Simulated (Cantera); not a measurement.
## Premixed flame

A freely propagating, adiabatic, planar premixed flame of CH₄ : C₂H₆ : O₂ : N₂ = 1 : 0.32 : 2.84 : 11.1 (molar parts), unburnt at 350 K and 100.0 Torr; mixture-averaged transport, grid criteria slope 0.08 and curve 0.16, no radiation.

Model: GRI-Mech 3.0 (53 species, 325 reactions), integrated in Cantera. Burning velocities carry a grid error of a few per cent, more on coarse grids.

```tsv
z (mm)	T (K)	u (m/s)	x CH₄	x C₂H₆	x O₂	x CH₂CO	x H₂O₂	x H₂
-6.94	350	0.695	0.0655	0.0210	0.186	<1e-8	<1e-8	0.000592
-4.63	350	0.697	0.0654	0.0209	0.186	<1e-8	3.27e-8	0.00229
-3.47	353	0.705	0.0651	0.0209	0.185	1.48e-8	2.87e-7	0.00505
-2.31	399	0.801	0.0630	0.0205	0.181	8.53e-7	3.26e-6	0.0119
-1.16	829	1.70	0.0472	0.0158	0.149	4.99e-5	5.72e-6	0.0243
-0.578	1266	2.65	0.0282	0.00699	0.107	0.000197	4.37e-6	0.0302
0	1655	3.51	0.00812	0.000462	0.0590	0.000226	8.19e-7	0.0313
0.578	1814	3.85	0.000830	2.15e-6	0.0302	4.11e-5	1.11e-7	0.0257
1.16	1847	3.91	4.30e-5	<1e-8	0.0193	2.05e-6	5.99e-8	0.0219
2.31	1867	3.93	8.04e-8	<1e-8	0.0140	<1e-8	5.65e-8	0.0212
4.63	1887	3.96	<1e-8	<1e-8	0.0124	<1e-8	5.11e-8	0.0217
9.25	1915	4.01	<1e-8	<1e-8	0.0115	<1e-8	4.44e-8	0.0212
18.5	1956	4.09	<1e-8	<1e-8	0.0103	<1e-8	3.61e-8	0.0202
```
x: mole fraction of selected species; z is measured from the peak of heat release.

- laminar burning velocity = 69.4 cm/s
- thermal thickness = 2.31 mm
- peak x(CH₂CO) = 0.000266
- peak x(H₂O₂) = 5.90e-6
- peak x(H₂) = 0.0319
- grid points = 163
